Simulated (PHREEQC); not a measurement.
PHREEQC input (ion-association model, wateq4f.dat):

```
SOLUTION 1
  temp 20
  units mmol/kgw
  pH 7 charge
  N(5) 18.8
  Ni 9.4
  C(4) 1.2
END
```

Output (species under 1e-12 mol/kgw left out):

```
Initial solution 1.

-----------------------------Solution composition------------------------------

	Elements           Molality       Moles

	C(4)              1.200e-03   1.200e-03
	N(5)              1.880e-02   1.880e-02
	Ni                9.400e-03   9.400e-03

----------------------------Description of solution----------------------------

                                       pH  =   4.526      Charge balance
                                       pe  =   4.000
                        Activity of water  =   0.999
                 Ionic strength (mol/kgw)  =   2.820e-02
                       Mass of water (kg)  =   1.000e+00
                 Total alkalinity (eq/kg)  =  -1.171e-16
                       Total CO2 (mol/kg)  =   1.200e-03
                       Temperature (°C)  =  20.00
                  Electrical balance (eq)  =   1.872e-16
 Percent error, 100*(Cat-|An|)/(Cat+|An|)  =   0.00
                               Iterations  =   9
                                  Total H  = 1.110125e+02
                                  Total O  = 5.556505e+01

----------------------------Distribution of species----------------------------

                                               Log       Log       Log    mole V
   Species          Molality    Activity  Molality  Activity     Gamma  cm³/mol

   H+              3.395e-05   2.979e-05    -4.469    -4.526    -0.057      0.00
   OH-             2.684e-10   2.278e-10    -9.571    -9.642    -0.071     (0)
   H2O             5.551e+01   9.995e-01     1.744    -0.000     0.000     18.05
C(4)          1.200e-03
   CO2             1.167e-03   1.175e-03    -2.933    -2.930     0.003     (0)
   HCO3-           1.902e-05   1.636e-05    -4.721    -4.786    -0.065     (0)
   NiHCO3+         1.321e-05   1.128e-05    -4.879    -4.948    -0.068     (0)
   NiCO3           8.511e-07   8.567e-07    -6.070    -6.067     0.003     (0)
   CO3-2           4.227e-11   2.313e-11   -10.374   -10.636    -0.262     (0)
N(5)          1.880e-02
   NO3-            1.880e-02   1.589e-02    -1.726    -1.799    -0.073     (0)
Ni            9.400e-03
   Ni+2            9.386e-03   4.997e-03    -2.028    -2.301    -0.274     (0)
   NiHCO3+         1.321e-05   1.128e-05    -4.879    -4.948    -0.068     (0)
   NiCO3           8.511e-07   8.567e-07    -6.070    -6.067     0.003     (0)
   NiOH+           1.895e-08   1.619e-08    -7.722    -7.791    -0.068     (0)

------------------------------Saturation indices-------------------------------

  Phase               SI** log IAP   log K(293 K,   1 atm)

  Bunsenite        -6.00      6.75   12.75  NiO
  CO2(g)           -1.52     -2.93   -1.41  CO2
  H2(g)           -17.05    -20.18   -3.13  H2
  H2O(g)           -1.64     -0.00    1.64  H2O
  Ni(OH)2          -3.67      6.75   10.42  Ni(OH)2
  O2(g)           -50.81    -53.66   -2.85  O2

**For a gas, SI = log10(fugacity). Fugacity = pressure * phi / 1 atm.
  For ideal gases, phi = 1.
```

Precipitation was switched off in this run. Rows of some solids may be left out of the saturation table. The pe isn't typed and stays at its default of 4, so the indices of metals, sulfur and redox gases mean little.
